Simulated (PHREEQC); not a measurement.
PHREEQC input (ion-association model, phreeqc.dat):

```
SOLUTION 1
  temp 20
  units mol/kgw
  pH 7 charge
  N(5) 0.486
  Cu(2) 0.243
  Cl 0.00012
  S(6) 8.7e-05
  Na 0.000174
END
```

Output:

```
Initial solution 1.

-----------------------------Solution composition------------------------------

	Elements           Molality       Moles

	Cl                1.200e-04   1.200e-04
	Cu(2)             2.430e-01   2.430e-01
	N(5)              4.860e-01   4.860e-01
	Na                1.740e-04   1.740e-04
	S(6)              8.700e-05   8.700e-05

----------------------------Description of solution----------------------------

                                       pH  =   3.918      Charge balance
                                       pe  =   4.000
    Specific Conductance (µS/cm,  20°C)  = 31503
                        Density (g/cm³)  =   1.03508
                               Volume (L)  =   1.01016
                        Activity of water  =   0.988
                 Ionic strength (mol/kgw)  =   7.291e-01
                       Mass of water (kg)  =   1.000e+00
                 Total alkalinity (eq/kg)  =  -1.200e-04
                       Temperature (°C)  =  20.00
                  Electrical balance (eq)  =   2.959e-16
 Percent error, 100*(Cat-|An|)/(Cat+|An|)  =   0.00
                               Iterations  =   9
                                  Total H  = 1.110126e+02
                                  Total O  = 5.696461e+01

----------------------------Distribution of species----------------------------

                                               Log       Log       Log    mole V
   Species          Molality    Activity  Molality  Activity     Gamma  cm³/mol

   H+              1.602e-04   1.208e-04    -3.795    -3.918    -0.123      0.00
   OH-             9.250e-11   5.597e-11   -10.034   -10.252    -0.218     -2.79
   H2O             5.551e+01   9.876e-01     1.744    -0.005     0.000     18.05
Cl            1.200e-04
   Cl-             1.075e-04   6.756e-05    -3.968    -4.170    -0.202     18.63
   CuCl+           1.247e-05   7.801e-06    -4.904    -5.108    -0.204      3.28
   CuCl2           2.265e-10   2.679e-10    -9.645    -9.572     0.073     24.79
   CuCl3-          9.381e-17   5.868e-17   -16.028   -16.232    -0.204     (0)
   CuCl4-2         9.269e-23   1.766e-23   -22.033   -22.753    -0.720     (0)
Cu(2)         2.430e-01
   Cu+2            2.429e-01   5.503e-02    -0.615    -1.259    -0.645    -25.29
   CuSO4           5.391e-05   6.377e-05    -4.268    -4.195     0.073     12.42
   Cu2(OH)2+2      1.650e-05   5.347e-06    -4.783    -5.272    -0.489     (0)
   CuCl+           1.247e-05   7.801e-06    -4.904    -5.108    -0.204      3.28
   CuOH+           7.193e-06   4.499e-06    -5.143    -5.347    -0.204     (0)
   Cu(OH)2         6.499e-08   7.687e-08    -7.187    -7.114     0.073     (0)
   CuCl2           2.265e-10   2.679e-10    -9.645    -9.572     0.073     24.79
   CuCl3-          9.381e-17   5.868e-17   -16.028   -16.232    -0.204     (0)
   Cu(OH)3-        5.019e-17   3.787e-17   -16.299   -16.422    -0.122     (0)
   CuCl4-2         9.269e-23   1.766e-23   -22.033   -22.753    -0.720     (0)
   Cu(OH)4-2       1.906e-25   6.178e-26   -24.720   -25.209    -0.489     (0)
H(0)          1.837e-19
   H2              9.185e-20   1.086e-19   -19.037   -18.964     0.073     28.61
N(5)          4.860e-01
   NO3-            4.860e-01   2.830e-01    -0.313    -0.548    -0.235     29.83
Na            1.740e-04
   Na+             1.740e-04   1.255e-04    -3.759    -3.901    -0.142     -0.71
   NaSO4-          5.320e-09   3.581e-09    -8.274    -8.446    -0.172     21.53
   NaOH            5.939e-25   7.025e-25   -24.226   -24.153     0.073     (0)
O(0)          0.000e+00
   O2              0.000e+00   0.000e+00   -56.177   -56.104     0.073     29.98
S(6)          8.700e-05
   CuSO4           5.391e-05   6.377e-05    -4.268    -4.195     0.073     12.42
   SO4-2           3.300e-05   5.879e-06    -4.482    -5.231    -0.749     16.76
   HSO4-           8.222e-08   6.204e-08    -7.085    -7.207    -0.122     40.60
   NaSO4-          5.320e-09   3.581e-09    -8.274    -8.446    -0.172     21.53

------------------------------Saturation indices-------------------------------

  Phase               SI** log IAP   log K(293 K,   1 atm)

  H2(g)           -15.88    -18.96   -3.09  H2
  H2O(g)           -1.64     -0.01    1.63  H2O
  Halite           -9.64     -8.07    1.57  NaCl
  O2(g)           -53.25    -56.10   -2.85  O2

**For a gas, SI = log10(fugacity). Fugacity = pressure * phi / 1 atm.
  For ideal gases, phi = 1.
```

This is a speciation only: nothing precipitates in the calculation. Caution: at this ionic strength the ion-association model is outside its range; a Pitzer model would be the better tool where its parameters exist. Rows of some solids may be left out of the saturation table. The pe isn't typed and stays at its default of 4, so the indices of metals, sulfur and redox gases mean little.
